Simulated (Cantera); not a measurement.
A Cantera script and what it prints.

```python
import numpy as np
import cantera as ct

gas_names = """
    N2 NO2 N2O
""".split()
cond_names = """
    CuO(s) Cu(cr) Cu(L)
""".split()


# ... load() reads the species with a 1 bar reference pressure and builds the phases ...
species = {s.name: s for s in load("nasa_gas.yaml", gas_names) + load("nasa_condensed.yaml", cond_names)}
# Each term lists the table entries of one substance; the one whose range holds T is used.
reactions = {
    'N2(g) + 4 CuO = 2 NO2(g) + 4 Cu':
        [(-1, ['N2']), (-4, ['CuO(s)']), (2, ['NO2']), (4, ['Cu(cr)', 'Cu(L)'])],
    'Cu + N2O(g) = N2(g) + CuO':
        [(-1, ['Cu(cr)', 'Cu(L)']), (-1, ['N2O']), (1, ['N2']), (1, ['CuO(s)'])],
}


def pick(names, T):
    return next(species[n] for n in names if species[n].thermo.min_temp <= T <= species[n].thermo.max_temp)


results = []
for label, terms in reactions.items():
    print(label)
    print("     T/K   dH/kJ  dS/(J/K)   dG/kJ   log10 K")
    for T in [450, 500, 550, 600, 650]:
        used = [(nu, pick(names, T)) for nu, names in terms]
        dH = sum(nu * s.thermo.h(T) for nu, s in used) / 1e6
        dS = sum(nu * s.thermo.s(T) for nu, s in used) / 1e3
        dG = dH - T * dS / 1e3
        logK = -dG * 1e6 / (ct.gas_constant * T * np.log(10))
        results.append((label, T, dH, dS, dG, logK, [s.name for _, s in used]))
        print(f"{T:8g} {dH:8.1f} {dS:8.1f} {dG:8.1f} {logK:8.2f}")
```

Result:

```
N2(g) + 4 CuO = 2 NO2(g) + 4 Cu
     T/K   dH/kJ  dS/(J/K)   dG/kJ   log10 K
     450    687.8    238.0    580.7   -67.41
     500    686.1    234.2    568.9   -59.44
     550    684.3    230.8    557.3   -52.93
     600    682.5    227.7    545.9   -47.52
     650    680.7    224.9    534.5   -42.96
Cu + N2O(g) = N2(g) + CuO
     T/K   dH/kJ  dS/(J/K)   dG/kJ   log10 K
     450   -236.5    -15.6   -229.4    26.63
     500   -236.1    -14.9   -228.7    23.89
     550   -235.7    -14.2   -227.9    21.65
     600   -235.4    -13.7   -227.2    19.78
     650   -235.1    -13.2   -226.6    18.21
```

Standard-state values (1 bar) from the NASA 1993 polynomials, evaluated with Cantera. Condensed species are held in their standard states even where they would react or evaporate.
